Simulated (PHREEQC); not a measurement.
PHREEQC input (ion-association model, phreeqc.dat):

```
SOLUTION 1
  temp 20
  units mol/kgw
  pH 7 charge
  F 0.015
  Si 0.001
  K 0.002
  P 0.17
END
```

Output:

```
Initial solution 1.

-----------------------------Solution composition------------------------------

	Elements           Molality       Moles

	F                 1.500e-02   1.500e-02
	K                 2.000e-03   2.000e-03
	P                 1.700e-01   1.700e-01
	Si                1.000e-03   1.000e-03

----------------------------Description of solution----------------------------

                                       pH  =   1.499      Charge balance
                                       pe  =   4.000
    Specific Conductance (µS/cm,  20°C)  = 11085
                        Density (g/cm³)  =   1.00751
                               Volume (L)  =   1.00948
                        Activity of water  =   0.996
                 Ionic strength (mol/kgw)  =   3.968e-02
                       Mass of water (kg)  =   1.000e+00
                 Total alkalinity (eq/kg)  =  -1.830e-01
                       Temperature (°C)  =  20.00
                  Electrical balance (eq)  =  -2.605e-10
 Percent error, 100*(Cat-|An|)/(Cat+|An|)  =  -0.00
                               Iterations  =  12
                                  Total H  = 1.115315e+02
                                  Total O  = 5.618623e+01

----------------------------Distribution of species----------------------------

                                               Log       Log       Log    mole V
   Species          Molality    Activity  Molality  Activity     Gamma  cm³/mol

   H+              3.668e-02   3.169e-02    -1.436    -1.499    -0.063      0.00
   OH-             2.599e-13   2.152e-13   -12.585   -12.667    -0.082     -4.14
   H2O             5.551e+01   9.963e-01     1.744    -0.002     0.000     18.05
F             1.500e-02
   HF              8.756e-03   8.836e-03    -2.058    -2.054     0.004     12.26
   SiF6-2          9.972e-04   4.954e-04    -3.001    -3.305    -0.304     42.83
   F-              2.454e-04   2.032e-04    -3.610    -3.692    -0.082     -1.23
   HF2-            7.906e-06   6.607e-06    -5.102    -5.180    -0.078     21.96
H(0)          1.483e-14
   H2              7.413e-15   7.481e-15   -14.130   -14.126     0.004     28.61
K             2.000e-03
   K+              2.000e-03   1.658e-03    -2.699    -2.780    -0.081      8.97
   KHPO4-          2.243e-10   1.889e-10    -9.649    -9.724    -0.074     38.68
O(0)          0.000e+00
   O2              0.000e+00   0.000e+00   -65.776   -65.772     0.004     29.98
P             1.700e-01
   H3PO4           1.336e-01   1.348e-01    -0.874    -0.870     0.004     47.12
   H2PO4-          3.643e-02   3.069e-02    -1.439    -1.513    -0.074     33.51
   HPO4-2          1.176e-07   5.843e-08    -6.930    -7.233    -0.304      7.46
   KHPO4-          2.243e-10   1.889e-10    -9.649    -9.724    -0.074     38.68
   PO4-3           3.931e-18   7.508e-19   -17.405   -18.124    -0.719    -21.49
Si            1.000e-03
   SiF6-2          9.972e-04   4.954e-04    -3.001    -3.305    -0.304     42.83
   H4SiO4          2.816e-06   2.842e-06    -5.550    -5.546     0.004     52.53
   H3SiO4-         1.328e-14   1.105e-14   -13.877   -13.957    -0.080     27.99
   H2SiO4-2        3.367e-26   1.695e-26   -25.473   -25.771    -0.298     (0)

------------------------------Saturation indices-------------------------------

  Phase               SI** log IAP   log K(293 K,   1 atm)

  Chalcedony       -1.93     -5.54   -3.61  SiO2
  H2(g)           -11.04    -14.13   -3.09  H2
  H2O(g)           -1.64     -0.00    1.63  H2O
  O2(g)           -62.92    -65.77   -2.85  O2
  Quartz           -1.49     -5.54   -4.06  SiO2
  SiO2(a)          -2.79     -5.54   -2.75  SiO2

**For a gas, SI = log10(fugacity). Fugacity = pressure * phi / 1 atm.
  For ideal gases, phi = 1.
```

No solid was allowed to form. SiF6-2 is the database's only silicon fluoride. Rows of some solids may be left out of the saturation table. The pe isn't typed and stays at its default of 4, so the indices of metals, sulfur and redox gases mean little. The printed conductance leaves out ions that have no diffusion coefficient in the database.
